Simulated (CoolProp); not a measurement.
A single-stage vapour-compression cycle with R1234yf: evaporating at 229.15 K (dew point), condensing at 258.15 K (bubble point), superheat 10 K, subcooling 2 K, compressor efficiency 0.75, no pressure losses. Each further row changes one setting.

Computed with CoolProp (reference Helmholtz-energy equation of state, Lemmon 2022).

```csv
case,cooling COP,pressure ratio,discharge temperature (K),refrigerating effect (kJ/kg),volumetric capacity (kJ/m³)
as stated,5.35,3.60,279.3,163,489
evaporating temperature 234.15 K,6.74,2.81,276.8,167,(withheld)
condensing temperature 253.15 K,6.61,(withheld),273.0,170,508
subcooling 7 K,(withheld),3.60,279.3,169,508
superheat 20 K,5.37,3.60,289.7,171,(withheld)
compressor efficiency 0.65,4.64,3.60,284.6,163,489
```

Question: Fill in the missing entries.

Answer: 
- evaporating temperature 234.15 K, volumetric capacity (kJ/m³): 630
- condensing temperature 253.15 K, pressure ratio: 2.96
- subcooling 7 K, cooling COP: 5.56
- superheat 20 K, volumetric capacity (kJ/m³): 491
